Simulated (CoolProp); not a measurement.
A single-stage vapour-compression cycle with the fluid: evaporating at 277.15 K (dew point), condensing at 310.15 K (bubble point), superheat 10 K, subcooling 5 K, compressor efficiency 0.75, no pressure losses. The same conditions are run with several fluids, on thermodynamics alone (safety and materials aside).

Computed with CoolProp (reference Helmholtz-energy equation of state of each fluid (propylene: Lemmon 2013; R113: Marx 1992; ammonia: Gao 2020; R410A: Lemmon 2003; CF3OCH3 (HFE-143m): Akasaka 2012; vinyl chloride: Thol 2022)). Blends and air are pseudo-pure fits.

Rank propylene, R113, ammonia, R410A, CF3OCH3 (HFE-143m), vinyl chloride by cooling COP, highest first.

R113 (5.85), vinyl chloride (5.73), CF3OCH3 (HFE-143m) (5.56), ammonia (5.49), propylene (5.41), R410A (5.16)

| fluid | pressure ratio | discharge temperature (K) | refrigerating effect (kJ/kg) | volumetric capacity (kJ/m³) |
|---|---|---|---|---|
| propylene | 2.34 | 334.3 | 316 | 4140 |
| R113 | 3.87 | 324.5 | 138 | 200 |
| ammonia | 2.87 | 385.2 | 1140 | 4330 |
| R410A | 2.49 | 341.8 | 182 | 5900 |
| CF3OCH3 (HFE-143m) | 2.72 | 327.0 | 164 | 2220 |
| vinyl chloride | 2.78 | 351.3 | 307 | 1680 |
